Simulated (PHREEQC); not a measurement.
Part of a PHREEQC output (ion-association model, wateq4f.dat) (species under 1e-09 mol/kgw left out):

```
Initial solution 1.

-----------------------------Solution composition------------------------------

	Elements           Molality       Moles

	Ag                2.200e-03   2.200e-03
	B                 4.600e-04   4.600e-04
	Cu(2)             1.200e-03   1.200e-03
	F                 1.840e-03   1.840e-03
	N(5)              2.400e-03   2.400e-03
	S(6)              1.100e-03   1.100e-03

----------------------------Description of solution----------------------------

                                       pH  =   3.114      Charge balance
                                       pe  =   4.000
                        Activity of water  =   1.000
                 Ionic strength (mol/kgw)  =   7.190e-03
                       Mass of water (kg)  =   1.000e+00
                 Total alkalinity (eq/kg)  =  -1.840e-03
                       Temperature (°C)  =  25.00
                  Electrical balance (eq)  =  -1.892e-15
 Percent error, 100*(Cat-|An|)/(Cat+|An|)  =  -0.00
                               Iterations  =  11
                                  Total H  = 1.110155e+02
                                  Total O  = 5.551913e+01

----------------------------Distribution of species----------------------------

                                               Log       Log       Log    mole V
   Species          Molality    Activity  Molality  Activity     Gamma  cm³/mol

   H+              8.336e-04   7.698e-04    -3.079    -3.114    -0.035      0.00
   H2O             5.551e+01   9.998e-01     1.744    -0.000     0.000     18.07
Ag            2.200e-03
   Ag+             2.167e-03   1.982e-03    -2.664    -2.703    -0.039     (0)
   AgSO4-          2.733e-05   2.499e-05    -4.563    -4.602    -0.039     (0)
   AgF             3.473e-06   3.479e-06    -5.459    -5.459     0.001     (0)
   AgNO3           2.220e-06   2.223e-06    -5.654    -5.653     0.001     (0)
B             4.600e-04
   H3BO3           4.306e-04   4.313e-04    -3.366    -3.365     0.001     (0)
   BF4-            1.419e-05   1.293e-05    -4.848    -4.888    -0.040     (0)
   BF2(OH)2-       9.129e-06   8.317e-06    -5.040    -5.080    -0.040     (0)
   BF3OH-          5.905e-06   5.380e-06    -5.229    -5.269    -0.040     (0)
   BF(OH)3-        1.444e-07   1.316e-07    -6.840    -6.881    -0.040     (0)
Cu(2)         1.200e-03
   Cu+2            1.086e-03   7.723e-04    -2.964    -3.112    -0.148     (0)
   CuSO4           1.018e-04   1.020e-04    -3.992    -3.992     0.001     (0)
   CuF+            1.177e-05   1.077e-05    -4.929    -4.968    -0.039     (0)
   CuOH+           1.097e-08   1.003e-08    -7.960    -7.999    -0.039     (0)
F             1.840e-03
   HF              8.831e-04   8.846e-04    -3.054    -3.053     0.001     (0)
   F-              8.390e-04   7.662e-04    -3.076    -3.116    -0.039     (0)
   BF4-            1.419e-05   1.293e-05    -4.848    -4.888    -0.040     (0)
   CuF+            1.177e-05   1.077e-05    -4.929    -4.968    -0.039     (0)
   BF2(OH)2-       9.129e-06   8.317e-06    -5.040    -5.080    -0.040     (0)
   BF3OH-          5.905e-06   5.380e-06    -5.229    -5.269    -0.040     (0)
   AgF             3.473e-06   3.479e-06    -5.459    -5.459     0.001     (0)
   HF2-            2.848e-06   2.601e-06    -5.546    -5.585    -0.039     (0)
   H2F2            2.036e-06   2.039e-06    -5.691    -5.691     0.001     (0)
   BF(OH)3-        1.444e-07   1.316e-07    -6.840    -6.881    -0.040     (0)
N(5)          2.400e-03
   NO3-            2.398e-03   2.187e-03    -2.620    -2.660    -0.040     (0)
   AgNO3           2.220e-06   2.223e-06    -5.654    -5.653     0.001     (0)
S(6)          1.100e-03
   SO4-2           9.180e-04   6.467e-04    -3.037    -3.189    -0.152     (0)
   CuSO4           1.018e-04   1.020e-04    -3.992    -3.992     0.001     (0)
   HSO4-           5.288e-05   4.840e-05    -4.277    -4.315    -0.038     (0)
   AgSO4-          2.733e-05   2.499e-05    -4.563    -4.602    -0.039     (0)

------------------------------Saturation indices-------------------------------

  Phase               SI** log IAP   log K(298 K,   1 atm)

  Ag2O            -11.76      0.82   12.58  Ag2O
  AgF:4H2O         -6.37     -5.82    0.55  AgF:4H2O
  AgMetal           6.81     -6.70  -13.51  Ag
  Antlerite        -8.36     -0.07    8.29  Cu3(OH)4SO4
  Brochantite     -12.30      3.04   15.34  Cu4(OH)6SO4
  Chalcanthite     -3.66     -6.30   -2.64  CuSO4:5H2O
  Cu(OH)2          -5.53      3.11    8.64  Cu(OH)2
  Cu2(OH)3NO3      -8.78      0.46    9.24  Cu2(OH)3NO3
  CuF2             -8.72     -9.34   -0.62  CuF2
  CuF2:2H2O        -4.79     -9.34   -4.55  CuF2:2H2O
  CuOCuSO4        -14.72     -3.19   11.53  CuO:CuSO4
  CuSO4            -9.31     -6.30    3.01  CuSO4
  H2(g)           -14.23    -17.38   -3.15  H2
  H2O(g)           -1.51     -0.00    1.51  H2O
  Langite         -13.75      3.04   16.79  Cu4(OH)6SO4:H2O
  O2(g)           -54.73    -57.63   -2.89  O2
  Tenorite         -4.51      3.11    7.62  CuO

**For a gas, SI = log10(fugacity). Fugacity = pressure * phi / 1 atm.
  For ideal gases, phi = 1.
```

Task: What share of the S does its main species hold, and what mean charge does dissolved S carry?

Result: SO4-2 holds 83 % of the S; over all its species the charge per S is -1.74.

This is a speciation only: nothing precipitates in the calculation. Real BF4- forms and hydrolyses slowly; the run takes it at equilibrium. Rows of some solids may be left out of the saturation table. The pe isn't typed and stays at its default of 4, so the indices of metals, sulfur and redox gases mean little.
